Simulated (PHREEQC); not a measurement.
Part of a PHREEQC output (ion-association model, phreeqc.dat) (species under 1e-09 mol/kgw left out):

```
Initial solution 1.

-----------------------------Solution composition------------------------------

	Elements           Molality       Moles

	F                 3.005e-01   3.005e-01
	N(-3)             1.003e-01   1.003e-01
	Si                5.000e-02   5.000e-02

----------------------------Description of solution----------------------------

                                       pH  =   3.118      Charge balance
                                       pe  =   4.000
    Specific Conductance (µS/cm,  25°C)  = 6405
                        Density (g/cm³)  =   1.00194
                               Volume (L)  =   1.00702
                        Activity of water  =   0.997
                 Ionic strength (mol/kgw)  =   1.505e-01
                       Mass of water (kg)  =   1.000e+00
                 Total alkalinity (eq/kg)  =  -2.003e-01
                       Temperature (°C)  =  25.00
                  Electrical balance (eq)  =   9.133e-14
 Percent error, 100*(Cat-|An|)/(Cat+|An|)  =   0.00
                               Iterations  =  13
                                  Total H  = 1.114193e+02
                                  Total O  = 5.550899e+01

----------------------------Distribution of species----------------------------

                                               Log       Log       Log    mole V
   Species          Molality    Activity  Molality  Activity     Gamma  cm³/mol

   H+              9.430e-04   7.627e-04    -3.025    -3.118    -0.092      0.00
   H2O             5.551e+01   9.974e-01     1.744    -0.001     0.000     18.07
F             3.005e-01
   SiF6-2          4.931e-02   1.620e-02    -1.307    -1.791    -0.483     43.92
   F-              2.570e-03   1.876e-03    -2.590    -2.727    -0.137     -0.98
   HF              2.072e-03   2.146e-03    -2.684    -2.668     0.015     12.50
   HF2-            2.034e-05   1.544e-05    -4.692    -4.811    -0.120     22.40
N(-3)         1.003e-01
   NH4+            1.003e-01   7.097e-02    -0.999    -1.149    -0.150     18.22
   NH3             5.122e-08   5.303e-08    -7.291    -7.275     0.015     24.42
Si            5.000e-02
   SiF6-2          4.931e-02   1.620e-02    -1.307    -1.791    -0.483     43.92
   H4SiO4          6.939e-04   7.184e-04    -3.159    -3.144     0.015     52.08

------------------------------Saturation indices-------------------------------

  Phase               SI** log IAP   log K(298 K,   1 atm)

  Chalcedony        0.41     -3.14   -3.55  SiO2
  H2(g)           -14.28    -17.39   -3.10  H2
  H2O(g)           -1.50     -0.00    1.50  H2O
  NH3(g)           -9.07     -7.28    1.80  NH3
  O2(g)           -54.72    -57.61   -2.89  O2
  Quartz            0.84     -3.14   -3.98  SiO2
  SiO2(a)          -0.43     -3.14   -2.71  SiO2

**For a gas, SI = log10(fugacity). Fugacity = pressure * phi / 1 atm.
  For ideal gases, phi = 1.
```

**Question.** What share of the Si does its main species hold, and what mean charge does dissolved Si carry?

**Answer.** SiF6-2 holds 99 % of the Si; over all its species the charge per Si is -1.97.

Precipitation was switched off in this run. The solution is supersaturated, for example in Quartz (slow to form), Chalcedony (slow to form), so a real one may precipitate; this is no full list. Species that the database lacks are ignored. SiF6-2 is the database's only silicon fluoride. Rows of some solids may be left out of the saturation table. The pe isn't typed and stays at its default of 4, so the indices of metals, sulfur and redox gases mean little. The printed conductance leaves out ions that have no diffusion coefficient in the database.
